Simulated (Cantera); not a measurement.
Input (Python, Cantera) and output of one run.

```python
import numpy as np
import cantera as ct

gas_names = """
    F FO FO2 F2 F2O FS2F,fluorodisu N NF NF2 NF3 NO NO2 NO3 N2 N2O O O2 O3 S SF SF2 SF3 SF4 SF5 SF6 SN
    SO SOF2 SO2 SO2F2 SO3 S2 S2F2,thiothiony S2O S8
""".split()
cond_names = """
    S(cr1) S(cr2) S(L)
""".split()


def load(file, names, dense=False):
    # The tables refer to 1 bar. Condensed volumes are neglected.
    table = {s.name: s for s in ct.Species.list_from_file(file)}
    out = []
    for n in names:
        d = dict(table[n].input_data)
        d["thermo"] = dict(d["thermo"], **{"reference-pressure": 1e5})
        if dense:
            d["equation-of-state"] = {"model": "constant-volume", "density": "1e6 g/cm^3"}
        out.append(ct.Species.from_dict(d))
    return out


gas = ct.Solution(thermo="ideal-gas", species=load("nasa_gas.yaml", gas_names))
cond = {s.name: ct.Solution(thermo="fixed-stoichiometry", species=[s], name=s.name)
        for s in load("nasa_condensed.yaml", cond_names, dense=True)}
atoms = {
    'NF3': {'N': 1, 'F': 3},
    'SO2': {'S': 1, 'O': 2},
    'O2': {'O': 2},
}
top_T = {}  # K; cautious upper limits of use, not melting points


def equilibrate(T, P, feed):
    n = {}
    for name, mol in feed.items():
        for a, k in atoms[name].items():
            n[a] = n.get(a, 0.0) + k * mol
    gas.TPX = T, P, n
    mass = sum(n.values()) * gas.mean_molecular_weight
    gas.equilibrate("TP")
    valid = [c for c in cond.values() if c.min_temp <= T <= top_T.get(c.name, c.max_temp)]
    mix = ct.Mixture([(gas, mass / gas.mean_molecular_weight)] + [(c, 0.0) for c in valid])
    mix.T, mix.P = T, P
    mix.equilibrate("TP", solver="vcs", rtol=1e-11, max_steps=5000)
    return mix


results = []
feed = {'NF3': 1, 'SO2': 0.58, 'O2': 0.57}  # mol
P = 680  # Pa
for T in [1723, 1798, 1873, 1948, 2023, 2098, 2173, 2248, 2323, 2398]:
    mix = equilibrate(T, P, feed)
    results.append((T, P, feed, dict(zip(mix.species_names, mix.species_moles))))

top = {s: max(r[3][s] / sum(r[3][g] for g in gas_names) for r in results) for s in gas_names}
cols = sorted((s for s in top if top[s] > 0.001), key=lambda s: -top[s])[:7]
seen = [c for c in cond_names if any(r[3].get(c, 0) > 1e-12 for r in results)]
print("log10 of partial pressures in bar; condensed amounts in mol")
print(f"{'T/K':>10s}" + "".join(f"{s[:9]:>10s}" for s in cols + seen))
for T, P, feed, n in results:
    ng = sum(n[g] for g in gas_names)
    print(f"{T:10.4g}" + "".join(f"{np.log10(max(n[s] / ng * P / 1e5, 1e-99)):10.3f}" for s in cols)
          + "".join(f"{n.get(c, 0):10.4g}" for c in seen))
```

Output:

```
log10 of partial pressures in bar; condensed amounts in mol
       T/K         F        O2       SO2        N2         O      SOF2        SO
      1723    -2.375    -3.034    -3.155    -3.118    -5.762    -3.973    -6.732
      1798    -2.363    -3.065    -3.096    -3.133    -5.456    -4.393    -6.276
      1873    -2.360    -3.077    -3.080    -3.137    -5.165    -4.840    -5.904
      1948    -2.359    -3.083    -3.076    -3.140    -4.894    -5.271    -5.573
      2023    -2.359    -3.088    -3.076    -3.141    -4.642    -5.675    -5.271
      2098    -2.360    -3.093    -3.079    -3.143    -4.409    -6.054    -4.993
      2173    -2.361    -3.099    -3.084    -3.145    -4.193    -6.409    -4.736
      2248    -2.362    -3.109    -3.093    -3.148    -3.993    -6.745    -4.499
      2323    -2.365    -3.122    -3.107    -3.152    -3.807    -7.064    -4.280
      2398    -2.368    -3.139    -3.129    -3.157    -3.636    -7.372    -4.082
```

Equilibrium computed with Cantera from the NASA thermochemical tables; the gas is ideal and each condensed phase is pure. The tables' values for SOF2, SF3 are old estimates; treat these amounts as uncertain.
